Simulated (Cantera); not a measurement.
A freely propagating, adiabatic, planar premixed flame of C₂H₆ : O₂ : N₂ = 1 : 2.33 : 11.7 (molar parts), equivalence ratio 1.5, unburnt at 423 K and 9.87 atm; mixture-averaged transport, grid criteria slope 0.08 and curve 0.16, no radiation.

Model: GRI-Mech 3.0 (53 species, 325 reactions), integrated in Cantera. Burning velocities carry a grid error of a few per cent, more on coarse grids.

### Question
How do the results move with these cheaper or finer settings: unity-Lewis-number transport; multicomponent transport; multicomponent+Soret transport; grid criteria slope 0.5, curve 1; grid criteria slope 0.25, curve 0.5; grid criteria slope 0.03, curve 0.06?

### Answer
```json
[
 {"setting": "as above", "laminar burning velocity": "9.80 cm/s", "thermal thickness": "0.174 mm", "peak x(CH₃)": "0.000387", "peak x(C₂H₂)": "0.00411", "grid points": "123"},
 {"setting": "unity-Lewis-number transport", "laminar burning velocity": "8.93 cm/s", "thermal thickness": "0.186 mm", "peak x(CH₃)": "0.000374", "peak x(C₂H₂)": "0.00404", "grid points": "118"},
 {"setting": "multicomponent transport", "laminar burning velocity": "9.88 cm/s", "thermal thickness": "0.175 mm", "peak x(CH₃)": "0.000388", "peak x(C₂H₂)": "0.00410", "grid points": "123"},
 {"setting": "multicomponent+Soret transport", "laminar burning velocity": "9.86 cm/s", "thermal thickness": "0.174 mm", "peak x(CH₃)": "0.000388", "peak x(C₂H₂)": "0.00403", "grid points": "124"},
 {"setting": "grid criteria slope 0.5, curve 1", "laminar burning velocity": "10.9 cm/s", "thermal thickness": "0.194 mm", "peak x(CH₃)": "0.000371", "peak x(C₂H₂)": "0.00442", "grid points": "30"},
 {"setting": "grid criteria slope 0.25, curve 0.5", "laminar burning velocity": "10.2 cm/s", "thermal thickness": "0.181 mm", "peak x(CH₃)": "0.000380", "peak x(C₂H₂)": "0.00416", "grid points": "51"},
 {"setting": "grid criteria slope 0.03, curve 0.06", "laminar burning velocity": "9.67 cm/s", "thermal thickness": "0.171 mm", "peak x(CH₃)": "0.000389", "peak x(C₂H₂)": "0.00405", "grid points": "307"}
]
```
The base run took around 9 core-seconds (rough).
Unity Lewis numbers drop preferential diffusion, which matters most where H2 and H carry the flame; Soret adds thermal diffusion.
